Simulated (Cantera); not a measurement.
What does this Cantera script print?

```python
import numpy as np
import cantera as ct

gas_names = """
    C CO CO2 C2 C2O C3 C3O2 C4 C5 O O2 O3 Si SiC SiC2 SiO SiO2 Si2 Si2C Si3
""".split()
cond_names = """
    C(gr) Si(cr) Si(L) SiC(b) SiO2(Lqz) SiO2(hqz) SiO2(L)
""".split()


# ... load() reads the species with a 1 bar reference pressure and builds the phases ...
atoms = {
    'SiO2': {'Si': 1, 'O': 2},
    'C': {'C': 1},
    'CO': {'C': 1, 'O': 1},
}
top_T = {'C(gr)': 4500, 'SiC(b)': 3050}  # K; cautious upper limits of use, not melting points


# ... equilibrate(T, P, feed) seeds the gas with the atoms and calls Mixture.equilibrate('TP', solver="vcs", rtol=1e-11, max_steps=5000) ...
results = []
feed = {'SiO2': 1, 'C': 1.9, 'CO': 1.9}  # mol
for P in [10, 52, 270, 1400, 7200, 37000, 190000, 1000000]:
    for T in [875, 1025, 1175, 1325, 1475, 1625, 1775, 1925, 2075, 2225, 2375, 2525]:
        mix = equilibrate(T, P, feed)
        results.append((T, P, feed, dict(zip(mix.species_names, mix.species_moles))))

for T, P, feed, n in results:
    print(f"{T:7g} {P:10.4g}  " + (" + ".join(c for c in cond_names if n.get(c, 0) > 1e-12) or "gas only"))
```

Result:

```
    875         10  C(gr) + SiO2(hqz)
   1025         10  C(gr) + SiO2(hqz)
   1175         10  C(gr) + SiO2(hqz)
   1325         10  SiC(b) + SiO2(hqz)
   1475         10  SiC(b)
   1625         10  SiC(b)
   1775         10  SiC(b)
   1925         10  SiC(b)
   2075         10  SiC(b)
   2225         10  gas only
   2375         10  gas only
   2525         10  gas only
    875         52  C(gr) + SiO2(hqz)
   1025         52  C(gr) + SiO2(hqz)
   1175         52  C(gr) + SiO2(hqz)
   1325         52  SiC(b) + SiO2(hqz)
   1475         52  SiC(b)
   1625         52  SiC(b)
   1775         52  SiC(b)
   1925         52  SiC(b)
   2075         52  SiC(b)
   2225         52  gas only
   2375         52  gas only
   2525         52  gas only
    875        270  C(gr) + SiO2(hqz)
   1025        270  C(gr) + SiO2(hqz)
   1175        270  C(gr) + SiO2(hqz)
   1325        270  C(gr) + SiO2(hqz)
   1475        270  SiC(b) + SiO2(hqz)
   1625        270  SiC(b)
   1775        270  SiC(b)
   1925        270  SiC(b)
   2075        270  SiC(b)
   2225        270  SiC(b)
   2375        270  gas only
   2525        270  gas only
    875       1400  C(gr) + SiO2(hqz)
   1025       1400  C(gr) + SiO2(hqz)
   1175       1400  C(gr) + SiO2(hqz)
   1325       1400  C(gr) + SiO2(hqz)
   1475       1400  SiC(b) + SiO2(hqz)
   1625       1400  SiC(b) + SiO2(hqz)
   1775       1400  SiC(b)
   1925       1400  SiC(b)
   2075       1400  SiC(b)
   2225       1400  SiC(b)
   2375       1400  SiC(b)
   2525       1400  gas only
    875       7200  C(gr) + SiO2(hqz)
   1025       7200  C(gr) + SiO2(hqz)
   1175       7200  C(gr) + SiO2(hqz)
   1325       7200  C(gr) + SiO2(hqz)
   1475       7200  C(gr) + SiO2(hqz)
   1625       7200  SiC(b) + SiO2(hqz)
   1775       7200  SiC(b)
   1925       7200  SiC(b)
   2075       7200  SiC(b)
   2225       7200  SiC(b)
   2375       7200  SiC(b)
   2525       7200  SiC(b)
    875    3.7e+04  C(gr) + SiO2(hqz)
   1025    3.7e+04  C(gr) + SiO2(hqz)
   1175    3.7e+04  C(gr) + SiO2(hqz)
   1325    3.7e+04  C(gr) + SiO2(hqz)
   1475    3.7e+04  C(gr) + SiO2(hqz)
   1625    3.7e+04  C(gr) + SiO2(hqz)
   1775    3.7e+04  SiC(b) + SiO2(L)
   1925    3.7e+04  SiC(b)
   2075    3.7e+04  SiC(b)
   2225    3.7e+04  SiC(b)
   2375    3.7e+04  SiC(b)
   2525    3.7e+04  SiC(b)
    875    1.9e+05  C(gr) + SiO2(hqz)
   1025    1.9e+05  C(gr) + SiO2(hqz)
   1175    1.9e+05  C(gr) + SiO2(hqz)
   1325    1.9e+05  C(gr) + SiO2(hqz)
   1475    1.9e+05  C(gr) + SiO2(hqz)
   1625    1.9e+05  C(gr) + SiO2(hqz)
   1775    1.9e+05  C(gr) + SiO2(L)
   1925    1.9e+05  SiC(b) + SiO2(L)
   2075    1.9e+05  SiC(b)
   2225    1.9e+05  SiC(b)
   2375    1.9e+05  SiC(b)
   2525    1.9e+05  SiC(b)
    875      1e+06  C(gr) + SiO2(hqz)
   1025      1e+06  C(gr) + SiO2(hqz)
   1175      1e+06  C(gr) + SiO2(hqz)
   1325      1e+06  C(gr) + SiO2(hqz)
   1475      1e+06  C(gr) + SiO2(hqz)
   1625      1e+06  C(gr) + SiO2(hqz)
   1775      1e+06  C(gr) + SiO2(L)
   1925      1e+06  C(gr) + SiO2(L)
   2075      1e+06  SiC(b) + SiO2(L)
   2225      1e+06  SiC(b) + SiO2(L)
   2375      1e+06  SiC(b)
   2525      1e+06  SiC(b)
```

Equilibrium computed with Cantera from the NASA thermochemical tables; the gas is ideal and each condensed phase is pure. Mutual solubility and eutectic melting of coexisting phases are not modelled. The tables hold silica as quartz up to 1696 K and as liquid above; real silica turns to tridymite and cristobalite and melts near 1996 K.
